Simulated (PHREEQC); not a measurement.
Spent oxide etchant (model solution)

Make-up at 20 °C: 6.5 mmol/kgw HF, 5 mmol/kgw H2SiF6, 0.018 mmol/kgw H3BO3 and 13.5 mmol/kgw H2SO4. Closed to the air; pH follows from the charge balance.

Equilibrium calculation in PHREEQC: ion-association model, wateq4f.dat.

Task: Give the saturation index SI = log(IAP/K) of Chalcedony (SiO2), SiO2(a) (SiO2), Quartz (SiO2), before anything precipitates. Which could form?

Result: Chalcedony -0.59; SiO2(a) -1.44; Quartz -0.14. All of them are undersaturated. (pH 1.59.)

SiF6-2 is the database's only silicon fluoride. Real BF4- forms and hydrolyses slowly; the run takes it at equilibrium.

A positive SI says that a solid can form, not how fast.
